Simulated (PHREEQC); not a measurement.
PHREEQC input (ion-association model, phreeqc.dat):

```
SOLUTION 1
  temp 83
  pressure 10
  units mmol/kgw
  pH 7 charge
  Cl 30.6
  K 8.2
  Fe(2) 2.2
  Na 18
END
```

Output:

```
Initial solution 1.

-----------------------------Solution composition------------------------------

	Elements           Molality       Moles

	Cl                3.060e-02   3.060e-02
	Fe(2)             2.200e-03   2.200e-03
	K                 8.200e-03   8.200e-03
	Na                1.800e-02   1.800e-02

----------------------------Description of solution----------------------------

                                       pH  =   5.437      Charge balance
                                       pe  =   4.000
    Specific Conductance (µS/cm,  83°C)  = 9232
                        Density (g/cm³)  =   0.97164
                               Volume (L)  =   1.03118
                        Activity of water  =   0.999
                 Ionic strength (mol/kgw)  =   3.271e-02
                       Mass of water (kg)  =   1.000e+00
                 Total alkalinity (eq/kg)  =   1.906e-14
                       Temperature (°C)  =  83.00
                           Pressure (atm)  = 10.00
                  Electrical balance (eq)  =   3.609e-13
 Percent error, 100*(Cat-|An|)/(Cat+|An|)  =   0.00
                               Iterations  =   6
                                  Total H  = 1.110124e+02
                                  Total O  = 5.550622e+01

----------------------------Distribution of species----------------------------

                                               Log       Log       Log    mole V
   Species          Molality    Activity  Molality  Activity     Gamma  cm³/mol

   H+              4.268e-06   3.658e-06    -5.370    -5.437    -0.067      0.00
   OH-             9.849e-08   8.087e-08    -7.007    -7.092    -0.086     -4.56
   H2O             5.551e+01   9.990e-01     1.744    -0.000     0.000     18.57
Cl            3.060e-02
   Cl-             3.056e-02   2.515e-02    -1.515    -1.599    -0.085     17.45
   FeCl+           4.480e-05   3.705e-05    -4.349    -4.431    -0.082     (0)
Fe(2)         2.200e-03
   Fe+2            2.151e-03   1.068e-03    -2.667    -2.971    -0.304    -19.70
   FeCl+           4.480e-05   3.705e-05    -4.349    -4.431    -0.082     (0)
   FeOH+           4.169e-06   3.471e-06    -5.380    -5.460    -0.080     (0)
   Fe(OH)2         5.496e-10   5.538e-10    -9.260    -9.257     0.003     (0)
   Fe(OH)3-        1.094e-14   9.104e-15   -13.961   -14.041    -0.080     (0)
H(0)          1.149e-22
   H2              5.746e-23   5.790e-23   -22.241   -22.237     0.003     28.57
K             8.200e-03
   K+              8.200e-03   6.740e-03    -2.086    -2.171    -0.085     10.17
Na            1.800e-02
   Na+             1.800e-02   1.495e-02    -1.745    -1.825    -0.081      0.36
   NaOH            1.199e-19   1.208e-19   -18.921   -18.918     0.003     (0)
O(0)          1.133e-32
   O2              5.665e-33   5.707e-33   -32.247   -32.244     0.003     33.26

------------------------------Saturation indices-------------------------------

  Phase               SI** log IAP   log K(356 K,  10 atm)

  H2(g)           -19.11    -22.24   -3.13  H2
  H2O(g)           -0.28     -0.00    0.28  H2O
  Halite           -5.03     -3.42    1.61  NaCl
  O2(g)           -29.13    -32.24   -3.11  O2
  Sylvite          -4.91     -3.77    1.14  KCl

**For a gas, SI = log10(fugacity). Fugacity = pressure * phi / 1 atm.
  For ideal gases, phi = 1.
```

This is a speciation only: nothing precipitates in the calculation. Species that the database lacks are ignored. At this temperature some constants are extrapolated from 25 °C, and those without enthalpy data are left unchanged. Rows of some solids may be left out of the saturation table. The pe isn't typed and stays at its default of 4, so the indices of metals, sulfur and redox gases mean little. Solids whose constants lack an enthalpy keep their 25 °C log K in the table.
